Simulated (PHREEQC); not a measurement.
Part of a PHREEQC output (ion-association model, wateq4f.dat) (species under 1e-09 mol/kgw left out):

```
Initial solution 1.

-----------------------------Solution composition------------------------------

	Elements           Molality       Moles

	Si                1.100e-04   1.100e-04
	Tma               1.200e-02   1.200e-02

----------------------------Description of solution----------------------------

                                       pH  =  11.429      Charge balance
                                       pe  =   4.000
                        Activity of water  =   1.000
                 Ionic strength (mol/kgw)  =   1.201e-02
                       Mass of water (kg)  =   1.000e+00
                 Total alkalinity (eq/kg)  =   1.200e-02
                       Temperature (°C)  =  45.00
                  Electrical balance (eq)  =  -2.082e-17
 Percent error, 100*(Cat-|An|)/(Cat+|An|)  =  -0.00
                               Iterations  =  10
                                  Total H  = 1.110246e+02
                                  Total O  = 5.551854e+01

----------------------------Distribution of species----------------------------

                                               Log       Log       Log    mole V
   Species          Molality    Activity  Molality  Activity     Gamma  cm³/mol

   OH-             1.188e-02   1.056e-02    -1.925    -1.977    -0.051     (0)
   H2O             5.551e+01   9.996e-01     1.744    -0.000     0.000     18.19
Si            1.100e-04
   H3SiO4-         1.006e-04   8.957e-05    -3.997    -4.048    -0.051     (0)
   H2SiO4-2        8.139e-06   5.208e-06    -5.089    -5.283    -0.194     (0)
   H4SiO4          1.220e-06   1.223e-06    -5.914    -5.912     0.001     (0)
Tma           1.200e-02
   Tma+            1.200e-02   1.068e-02    -1.921    -1.971    -0.051     (0)

------------------------------Saturation indices-------------------------------

  Phase               SI** log IAP   log K(318 K,   1 atm)

  Chalcedony       -2.58     -5.91   -3.33  SiO2
  Cristobalite     -2.58     -5.91   -3.33  SiO2
  H2(g)           -30.86    -34.09   -3.23  H2
  H2O(g)           -1.03     -0.00    1.03  H2O
  O2(g)           -15.14    -18.15   -3.01  O2
  Quartz           -2.21     -5.91   -3.70  SiO2
  Silicagel        -3.10     -5.91   -2.81  SiO2
  SiO2(a)          -3.35     -5.91   -2.56  SiO2

**For a gas, SI = log10(fugacity). Fugacity = pressure * phi / 1 atm.
  For ideal gases, phi = 1.
```

Problem. What share of the Si does its main species hold, and what mean charge does dissolved Si carry?

Solution. H3SiO4- holds 91 % of the Si; over all its species the charge per Si is -1.06.

No solid was allowed to form. Complexes and solids missing from the database can't appear. (CH3)4N+ isn't in the database: it is added as a free cation with an ion size of 4 Å. Constants without temperature data keep their 25 °C values here. Rows of some solids may be left out of the saturation table. The pe isn't typed and stays at its default of 4, so the indices of metals, sulfur and redox gases mean little. Solids whose constants lack an enthalpy keep their 25 °C log K in the table.
